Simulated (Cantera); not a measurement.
An adiabatic, constant-pressure homogeneous reactor starts with C2H4 : O2 : N2 = 1 : 3.61 : 13.6 (molar parts), at 1350 K and 4.93 atm. Integrator tolerance rtol = 1e-08.

Model: GRI-Mech 3.0 (53 species, 325 reactions), integrated in Cantera. GRI-Mech 3.0 was tuned for natural gas; its chemistry of ethylene as a main component is partial and can be far from experiment.

Task: What does this change do: N2 13.6 to 18 parts?

Result: 
```
quantity                                                            before                                    after
---------------------------------  ---------------------------------------  ---------------------------------------
time of steepest temperature rise                                  33.3 µs                                  37.0 µs
temperature at 0.100 s                                              2791 K                                   2639 K
equilibrium temperature                                             2791 K                                   2639 K
x(C2H4) at 0.100 s                   <1e-12 (gas-phase equilibrium <1e-12)    <1e-12 (gas-phase equilibrium <1e-12)
x(O2) at 0.100 s                     0.0364 (gas-phase equilibrium 0.0364)    0.0272 (gas-phase equilibrium 0.0272)
x(NO) at 0.100 s                     0.0145 (gas-phase equilibrium 0.0145)    0.0104 (gas-phase equilibrium 0.0104)
x(HCO) at 0.100 s                  3.23e-8 (gas-phase equilibrium 3.23e-8)  8.60e-9 (gas-phase equilibrium 8.60e-9)
x(C2H) at 0.100 s                    <1e-12 (gas-phase equilibrium <1e-12)    <1e-12 (gas-phase equilibrium <1e-12)
x(H) at 0.100 s                    0.00244 (gas-phase equilibrium 0.00244)  0.00101 (gas-phase equilibrium 0.00101)
x(C2H2) at 0.100 s                   <1e-12 (gas-phase equilibrium <1e-12)    <1e-12 (gas-phase equilibrium <1e-12)
```

Task: What does this change do: O2 3.61 to 1.6 parts?

Result: 
```csv
quantity,before,after
time of steepest temperature rise,33.3 µs,39.5 µs
temperature at 0.100 s,2791 K,2235 K
equilibrium temperature,2791 K,2235 K
x(C2H4) at 0.100 s,<1e-12 (gas-phase equilibrium <1e-12),<1e-12 (gas-phase equilibrium <1e-12)
x(O2) at 0.100 s,0.0364 (gas-phase equilibrium 0.0364),3.01e-7 (gas-phase equilibrium 3.01e-7)
x(NO) at 0.100 s,0.0145 (gas-phase equilibrium 0.0145),1.72e-5 (gas-phase equilibrium 1.63e-5)
x(HCO) at 0.100 s,3.23e-8 (gas-phase equilibrium 3.23e-8),8.18e-8 (gas-phase equilibrium 8.18e-8)
x(C2H) at 0.100 s,<1e-12 (gas-phase equilibrium <1e-12),<1e-12 (gas-phase equilibrium <1e-12)
x(H) at 0.100 s,0.00244 (gas-phase equilibrium 0.00244),0.000760 (gas-phase equilibrium 0.000760)
x(C2H2) at 0.100 s,<1e-12 (gas-phase equilibrium <1e-12),<1e-12 (gas-phase equilibrium <1e-12)
```
